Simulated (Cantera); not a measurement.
Feed: 1 mol acetone, 0.12 mol NH3, 0.27 mol CO2, held at 848.15 K and 31500 Torr.

These are equilibrium values from Cantera (NASA tables, ideal gas, pure condensed phases), not measurements of a reactor. Candidate condensed phases: C, C6H6, C7H8, C8H18, H2O; 136 gas species. The feed counts by its element totals alone. The ideal-gas law is rough above about 30 bar. Equilibrium is a limit: real reactors are often held back by kinetics, nucleation or transport.

Base state: H2O 0.377, CH4 0.368, H2 0.117, CO2 0.104, N2 0.0230, CO 0.0104, NH3 0.000481, C2H6 4.27e-5 (mole fractions); condensed: C(graphite).

Q: What changes in the equilibrium state with this change: temperature from 848.15 K to 2850 K?

A: 
```
species            before     after
----------------  -------  --------
H2                  0.117     0.622
CO                 0.0104     0.321
C2H2 (acetylene)    <1e-9    0.0244
H2O                 0.377   9.59e-5
CH4                 0.368   0.00150
H                   <1e-9    0.0118
CO2                 0.104   6.99e-6
N2                 0.0230   0.00673
HNC                 <1e-9   0.00164
HCN               1.52e-8   0.00985
CH3                 <1e-9  0.000470
C4H2                <1e-9  0.000400
C2H                 <1e-9   6.37e-5
C(graphite), mol     2.02      1.42
```
